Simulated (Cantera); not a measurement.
# Premixed flame

A freely propagating, adiabatic, planar premixed flame of 6.48 % C₂H₄, 19.6 % O₂, 73.9 % N₂, equivalence ratio 0.99, unburnt at 723 K and 10.0 bar; mixture-averaged transport, grid criteria slope 0.08 and curve 0.16, no radiation.

Model: GRI-Mech 3.0 (53 species, 325 reactions), integrated in Cantera. GRI-Mech 3.0 was tuned for natural gas; its chemistry of ethylene as a main component is partial and can be far from experiment. Burning velocities carry a grid error of a few per cent, more on coarse grids.

```json
[
 {"z (mm)": "-0.0855", "T (K)": "723", "u (m/s)": "2.41", "x C₂H₄": "0.0648", "x O₂": "0.196", "x CH₂O": "4.70e-8", "x HO₂": "1.30e-7", "x C₂H₂": "<1e-8", "x C₂H₆": "<1e-8"},
 {"z (mm)": "-0.0570", "T (K)": "724", "u (m/s)": "2.41", "x C₂H₄": "0.0647", "x O₂": "0.196", "x CH₂O": "1.53e-6", "x HO₂": "3.01e-6", "x C₂H₂": "1.93e-7", "x C₂H₆": "3.32e-8"},
 {"z (mm)": "-0.0427", "T (K)": "725", "u (m/s)": "2.42", "x C₂H₄": "0.0646", "x O₂": "0.196", "x CH₂O": "8.36e-6", "x HO₂": "1.42e-5", "x C₂H₂": "1.08e-6", "x C₂H₆": "2.04e-7"},
 {"z (mm)": "-0.0285", "T (K)": "742", "u (m/s)": "2.48", "x C₂H₄": "0.0641", "x O₂": "0.194", "x CH₂O": "8.11e-5", "x HO₂": "0.000106", "x C₂H₂": "1.15e-5", "x C₂H₆": "2.61e-6"},
 {"z (mm)": "-0.0142", "T (K)": "950", "u (m/s)": "3.22", "x C₂H₄": "0.0558", "x O₂": "0.174", "x CH₂O": "0.00118", "x HO₂": "0.000999", "x C₂H₂": "0.000248", "x C₂H₆": "7.58e-5"},
 {"z (mm)": "-0.00712", "T (K)": "1349", "u (m/s)": "4.65", "x C₂H₄": "0.0351", "x O₂": "0.137", "x CH₂O": "0.00215", "x HO₂": "0.00139", "x C₂H₂": "0.00101", "x C₂H₆": "0.000178"},
 {"z (mm)": "0", "T (K)": "1793", "u (m/s)": "6.28", "x C₂H₄": "0.0103", "x O₂": "0.0903", "x CH₂O": "0.00102", "x HO₂": "0.000574", "x C₂H₂": "0.00205", "x C₂H₆": "4.91e-5"},
 {"z (mm)": "0.00712", "T (K)": "2060", "u (m/s)": "7.26", "x C₂H₄": "0.00104", "x O₂": "0.0587", "x CH₂O": "0.000251", "x HO₂": "0.000126", "x C₂H₂": "0.000885", "x C₂H₆": "1.76e-6"},
 {"z (mm)": "0.0142", "T (K)": "2174", "u (m/s)": "7.65", "x C₂H₄": "4.33e-5", "x O₂": "0.0430", "x CH₂O": "4.01e-5", "x HO₂": "5.00e-5", "x C₂H₂": "8.52e-5", "x C₂H₆": "1.61e-8"},
 {"z (mm)": "0.0285", "T (K)": "2284", "u (m/s)": "7.96", "x C₂H₄": "3.55e-8", "x O₂": "0.0314", "x CH₂O": "3.62e-7", "x HO₂": "2.79e-5", "x C₂H₂": "1.88e-7", "x C₂H₆": "<1e-8"},
 {"z (mm)": "0.0570", "T (K)": "2406", "u (m/s)": "8.31", "x C₂H₄": "<1e-8", "x O₂": "0.0243", "x CH₂O": "<1e-8", "x HO₂": "1.65e-5", "x C₂H₂": "<1e-8", "x C₂H₆": "<1e-8"},
 {"z (mm)": "0.114", "T (K)": "2517", "u (m/s)": "8.62", "x C₂H₄": "<1e-8", "x O₂": "0.0194", "x CH₂O": "<1e-8", "x HO₂": "9.73e-6", "x C₂H₂": "<1e-8", "x C₂H₆": "<1e-8"},
 {"z (mm)": "0.228", "T (K)": "2598", "u (m/s)": "8.85", "x C₂H₄": "<1e-8", "x O₂": "0.0157", "x CH₂O": "<1e-8", "x HO₂": "6.58e-6", "x C₂H₂": "<1e-8", "x C₂H₆": "<1e-8"}
]
```
x: mole fraction of selected species; z is measured from the peak of heat release.

| Quantity | Result |
|---|---|
| laminar burning velocity | 241 cm/s |
| thermal thickness | 0.0285 mm |
| peak x(CH₂O) | 0.00216 |
| peak x(HO₂) | 0.00141 |
| peak x(C₂H₂) | 0.00205 |
| peak x(C₂H₆) | 0.000180 |
